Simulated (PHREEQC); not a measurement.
Solution (25 °C): 1.4 mmol/kgw H3AsO3 and 1.6 mmol/kgw CaCl2. Closed to the air; pH follows from the charge balance.

Model: ion-association model, wateq4f.dat, run in PHREEQC.

```yaml
pH: 6.00
ionic_strength: 0.00480 mol/kgw
```

| species | molality | activity | log γ |
|---|---|---|---|
| Cl- | 0.00320 | 0.00297 | -0.033 |
| Ca+2 | 0.00160 | 0.00120 | -0.126 |
| H3AsO3 | 0.00140 | 0.00140 | 0.000 |
| H+ | 1.07e-6 | 1.00e-6 | -0.029 |
| H2AsO3- | 1.06e-6 | 9.88e-7 | -0.032 |
| OH- | 1.08e-8 | 9.97e-9 | -0.033 |

No solid was allowed to form. Species that the database lacks are ignored.
